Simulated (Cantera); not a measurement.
Charge: 1 mol C2F6, 0.041 mol CH4, held at 2777 °C and 1.00 bar.

These are equilibrium values from Cantera (NASA tables, ideal gas, pure condensed phases), not measurements of a reactor. The feed counts by its element totals alone. The tables' values for C2F4 are old estimates; treat these amounts as uncertain. Gases not in the tables: C2F6 and larger saturated fluorocarbons. Rates play no part.

| species | before | after |
|---|---|---|
| F | 0.406 | 0.553 |
| CF2 | 0.459 | 0.305 |
| HF | 0.0442 | 0.0608 |
| CF | 0.0305 | 0.0149 |
| CF4 | 0.0379 | 0.0466 |
| CF3 | 0.0220 | 0.0198 |
| C3 | 0.000106 | 4.89e-6 |
| C2 | 1.85e-5 | 2.39e-6 |
| C2F2 | 0.000173 | 4.13e-5 |
| C | 4.74e-5 | 1.70e-5 |
| C2F4 | 4.00e-5 | 1.77e-5 |
| F2 | 2.28e-5 | 4.22e-5 |
Gas species are given as mole fractions.

**Question.** Name the change that produced these shifts.
A) pressure from 1.00 bar to 0.00330 bar
B) C2F6 replaced by CF4
C) pressure from 1.00 bar to 0.00200 bar
D) C2F6 replaced by CH2F2

**Answer.** B, C2F6 replaced by CF4
